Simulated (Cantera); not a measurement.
A perfectly stirred reactor is fed with 2.33 % C2H6, 12.4 % O2, 85.3 % N2, equivalence ratio 0.66, at 2330 Torr; it is adiabatic with a 675 K inlet, and is followed from long to short residence time, starting on the burning branch (τ in s: 0.3, 0.12, 0.049, 0.02, 0.0081, 0.0033, 0.0013, 0.00054, 0.00022, 8.9e-05, 3.6e-05, 1.5e-05).

Model: GRI-Mech 3.0 (53 species, 325 reactions), integrated in Cantera.

Problem. Predict: blow-out, bracketed by the residence times tried; x(C2H6) at τ = 0.300 s; x(O2) at τ = 0.300 s; x(NO2) at τ = 0.300 s; x(CH4) at τ = 0.300 s; x(NO) at τ = 0.300 s; x(C2H6) at τ = 1.30 ms; x(O2) at τ = 1.30 ms; x(NO2) at τ = 1.30 ms; x(CH4) at τ = 1.30 ms; x(NO) at τ = 1.30 ms.

Solution. 
```
Property                                                                         Value
------------------------------------------------  ------------------------------------
blow-out, bracketed by the residence times tried  burning at 0.540 ms, out at 0.220 ms
x(C2H6) at τ = 0.300 s                                                         7.13e-7
x(O2) at τ = 0.300 s                                                            0.0415
x(NO2) at τ = 0.300 s                                                          4.09e-8
x(CH4) at τ = 0.300 s                                                          7.65e-8
x(NO) at τ = 0.300 s                                                           6.18e-6
x(C2H6) at τ = 1.30 ms                                                         3.04e-5
x(O2) at τ = 1.30 ms                                                            0.0436
x(NO2) at τ = 1.30 ms                                                          1.36e-8
x(CH4) at τ = 1.30 ms                                                          5.45e-6
x(NO) at τ = 1.30 ms                                                           3.14e-6
```
